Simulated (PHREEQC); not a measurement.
Ca(OH)2 is added in steps, without added water, to 1 kg of water holding 0.03 mol/kgw CuCl2, 0.00022 mol/kgw HNO3 and 7.5e-05 mol/kgw Na2SO4, at 35 °C. Oxygen is held at 0.21 atm. CO2 from the air is kept out. The run lets Gypsum, Portlandite, Tenorite, Brochantite, Antlerite, Atacamite, Cu2(OH)3NO3, Halite, Mirabilite, Chalcanthite precipitate or redissolve, and no other solid.

Base run: PHREEQC, ion-association model, wateq4f.dat. Each further column changes one thing. The table gives pH.

```tsv
Ca(OH)2 added (mol)	base	temperature from 35 to 90 °C	Na2SO4 left out	CuCl2 left out	no solid may form
0	3.73	3.54	3.73	3.67	3.73
0.0032	4.10	3.59	4.09	11.43	5.56
0.0064	4.15	3.64	4.15	11.71	5.85
0.0096	4.21	3.71	4.21	11.88	6.13
0.0128	4.30	3.79	4.30	11.99	6.53
0.016	4.41	3.90	4.41	12.08	7.30
0.0192	4.61	4.10	4.61	12.10	7.84
0.0224	5.42	4.89	5.42	12.10	8.16
0.0256	6.22	4.94	6.22	12.10	8.43
0.0288	6.27	4.99	6.27	12.10	8.81
0.032	11.11	9.87	11.11	12.10	11.07
```

The database's constant for dissolved Cu(OH)2 is higher than later reviews accept. At this temperature some constants are extrapolated from 25 °C, and those without enthalpy data are left unchanged.  In at least one series the solution becomes supersaturated in solids that the run did not let form, among them Tenorite, Brochantite, Antlerite, Atacamite, Cu2(OH)3NO3. Solids allowed in the column 'Na2SO4 left out': Portlandite, Tenorite, Atacamite, Cu2(OH)3NO3. Solids allowed in the column 'CuCl2 left out': Gypsum, Portlandite, Mirabilite.
